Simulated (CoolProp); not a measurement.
A single-stage vapour-compression cycle with the fluid: evaporating at 327.15 K (dew point), condensing at 383.15 K (bubble point), superheat 8 K, subcooling 0 K, compressor efficiency 0.8, no pressure losses. The same conditions are run with several fluids, on thermodynamics alone (safety and materials aside).

Computed with CoolProp (reference Helmholtz-energy equation of state of each fluid (1-butene: Lemmon 2005; isobutene: Lemmon 2005; R245fa: Akasaka 2015; n-perfluoropentane: Gao 2022; isopentane: Lemmon 2006; R1224YDZ: Akasaka 2023)).

| fluid | cooling COP | pressure ratio | discharge temperature (K) | refrigerating effect (kJ/kg) | volumetric capacity (kJ/m³) |
|---|---|---|---|---|---|
| 1-butene | 3.03 | 3.27 | 391.4 | 187 | 2860 |
| isobutene | 2.96 | 3.27 | 390.1 | 181 | 2850 |
| R245fa | 3.06 | 4.05 | 386.2 | 97.1 | 2010 |
| n-perfluoropentane | 1.79 | 4.16 | 383.2 | 23.8 | 627 |
| isopentane | 3.22 | 3.86 | 383.2 | 190 | 1220 |
| R1224YDZ | 3.04 | 3.85 | 384.7 | 83.1 | 1830 |

The compression ends wet for: n-perfluoropentane; isopentane.
